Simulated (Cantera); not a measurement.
An isothermal, constant-pressure homogeneous reactor starts with CH4 : H2 : CO2 = 0.046 : 1 : 0.019 (molar parts), at 1850 K and 32000 Pa.

Model: GRI-Mech 3.0 (53 species, 325 reactions), integrated in Cantera. GRI-Mech 3.0 stops at C3 and has no aromatics, soot or wall deposition, so with more carbon than oxygen in the feed, carbon stays in small species such as C2H2 where larger ones or solid carbon would form.

x: mole fraction; the columns are a selection and need not sum to one.

```json
[
 {"t (s)": "0.000300", "x CH4": "0.0426", "x H2": "0.938", "x CO2": "0.0174", "x CO": "0.000465", "x CH2O": "(withheld)", "x C2H4": "3.36e-5", "x H2O2": "<1e-12"},
 {"t (s)": "0.000767", "x CH4": "0.0416", "x H2": "0.936", "x CO2": "0.0157", "x CO": "0.00214", "x CH2O": "(withheld)", "x C2H4": "0.000132", "x H2O2": "<1e-12"},
 {"t (s)": "0.00196", "x CH4": "0.0394", "x H2": "0.934", "x CO2": "0.0116", "x CO": "0.00623", "x CH2O": "(withheld)", "x C2H4": "0.000145", "x H2O2": "<1e-12"},
 {"t (s)": "0.00502", "x CH4": "0.0345", "x H2": "0.930", "x CO2": "0.00529", "x CO": "0.0125", "x CH2O": "(withheld)", "x C2H4": "0.000126", "x H2O2": "<1e-12"},
 {"t (s)": "0.0128", "x CH4": "0.0261", "x H2": "0.930", "x CO2": "0.000757", "x CO": "0.0169", "x CH2O": "(withheld)", "x C2H4": "0.000101", "x H2O2": "<1e-12"},
 {"t (s)": "0.0328", "x CH4": "0.0160", "x H2": "0.935", "x CO2": "8.29e-5", "x CO": "0.0176", "x CH2O": "(withheld)", "x C2H4": "8.66e-5", "x H2O2": "<1e-12"},
 {"t (s)": "0.0839", "x CH4": "0.00816", "x H2": "0.940", "x CO2": "7.76e-5", "x CO": "0.0180", "x CH2O": "(withheld)", "x C2H4": "8.68e-5", "x H2O2": "<1e-12"},
 {"t (s)": "0.215", "x CH4": "0.00420", "x H2": "0.943", "x CO2": "7.55e-5", "x CO": "0.0193", "x CH2O": "(withheld)", "x C2H4": "8.85e-5", "x H2O2": "<1e-12"},
 {"t (s)": "0.549", "x CH4": "0.00288", "x H2": "0.945", "x CO2": "6.91e-5", "x CO": "0.0221", "x CH2O": "(withheld)", "x C2H4": "8.35e-5", "x H2O2": "<1e-12"},
 {"t (s)": "1.40", "x CH4": "0.00226", "x H2": "0.948", "x CO2": "5.03e-5", "x CO": "0.0267", "x CH2O": "(withheld)", "x C2H4": "7.30e-5", "x H2O2": "<1e-12"},
 {"t (s)": "3.59", "x CH4": "0.00163", "x H2": "0.951", "x CO2": "2.00e-5", "x CO": "0.0313", "x CH2O": "4.53e-9", "x C2H4": "6.23e-5", "x H2O2": "<1e-12"},
 {"t (s)": "9.18", "x CH4": "0.00130", "x H2": "0.953", "x CO2": "1.91e-6", "x CO": "0.0334", "x CH2O": "4.25e-9", "x C2H4": "5.74e-5", "x H2O2": "<1e-12"},
 {"t (s)": "23.5", "x CH4": "0.00127", "x H2": "0.953", "x CO2": "7.96e-9", "x CO": "0.0337", "x CH2O": "4.23e-9", "x C2H4": "5.69e-5", "x H2O2": "<1e-12"},
 {"t (s)": "60.0", "x CH4": "0.00127", "x H2": "0.953", "x CO2": "2.95e-9", "x CO": "0.0337", "x CH2O": "4.23e-9", "x C2H4": "5.69e-5", "x H2O2": "<1e-12"}
]
```

Problem. Complete the blanks.

Solution. 
- 0.000300, x CH2O: 1.41e-7
- 0.000767, x CH2O: 2.07e-7
- 0.00196, x CH2O: 1.77e-7
- 0.00502, x CH2O: 1.18e-7
- 0.0128, x CH2O: 6.97e-8
- 0.0328, x CH2O: 4.16e-8
- 0.0839, x CH2O: 2.20e-8
- 0.215, x CH2O: 1.18e-8
- 0.549, x CH2O: 7.95e-9
- 1.40, x CH2O: 5.78e-9
